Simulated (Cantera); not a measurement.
Cantera with NASA thermochemical tables; ideal gases at 1 bar, condensed phases pure. Values are per mole of reaction as written; species without (g) are pure solids or liquids, kept so even where they would boil at 1 bar. TiO: taken at fixed stoichiometry.

9 Ti2O3 + O3(g) = 6 Ti3O5

```csv
T (K),ΔH° (kJ),ΔS° (J/K),ΔG° (kJ),log10 K,condensed phases
300,-1209.6,-160.6,-1161.4,202.21,"Ti2O3(s), Ti3O5(s)"
1448,-1247.7,-141.1,-1043.4,37.64,"Ti2O3(s), Ti3O5(s)"
1598,(withheld),(withheld),(withheld),(withheld),"Ti2O3(s), Ti3O5(s)"
1748,(withheld),(withheld),(withheld),(withheld),"Ti2O3(s), Ti3O5(s)"
1898,(withheld),(withheld),(withheld),(withheld),"Ti2O3(s), Ti3O5(s)"
2048,-1218.7,-125.7,-961.2,24.52,"Ti2O3(s), Ti3O5(s)"
2198,(withheld),(withheld),(withheld),(withheld),"Ti2O3(l), Ti3O5(l)"
2348,-1092.7,-51.3,-972.2,21.63,"Ti2O3(l), Ti3O5(l)"
2498,-1075.3,-44.1,-965.1,20.18,"Ti2O3(l), Ti3O5(l)"
```

Some entries are withheld; supply them.


- 1598, ΔH° (kJ): -1248.3
- 1598, ΔS° (J/K): -141.5
- 1598, ΔG° (kJ): -1022.2
- 1598, log10 K: 33.41
- 1748, ΔH° (kJ): -1243.7
- 1748, ΔS° (J/K): -138.8
- 1748, ΔG° (kJ): -1001.1
- 1748, log10 K: 29.92
- 1898, ΔH° (kJ): -1233.9
- 1898, ΔS° (J/K): -133.4
- 1898, ΔG° (kJ): -980.7
- 1898, log10 K: 26.99
- 2198, ΔH° (kJ): -1110.6
- 2198, ΔS° (J/K): -59.2
- 2198, ΔG° (kJ): -980.5
- 2198, log10 K: 23.30
